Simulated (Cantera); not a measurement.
A perfectly stirred reactor is fed with 2.85 % C2H6, 20.4 % O2, 76.8 % N2, at 2.90 bar; it is adiabatic with a 625 K inlet, and is followed from long to short residence time, starting on the burning branch (τ in s: 0.026, 0.013, 0.0064, 0.0032, 0.0016, 0.00079, 0.0004, 0.0002, 9.9e-05, 4.9e-05, 2.5e-05, 1.2e-05).

Detailed kinetics in Cantera: GRI-Mech 3.0 (53 species, 325 reactions).

One state of this run: T (K) = 1732; x C2H6 = 6.36e-6; x O2 = 0.103; x NO = 9.56e-6; x H2O2 = 2.54e-7; x HCO = 5.78e-8. x: mole fraction; the columns are a selection and need not sum to one.

Q: Which value of τ (s) does it belong to?
(A) 0.0016
(B) 0.0064
(C) 0.00020
(D) 2.5e-5

A: B, 0.0064
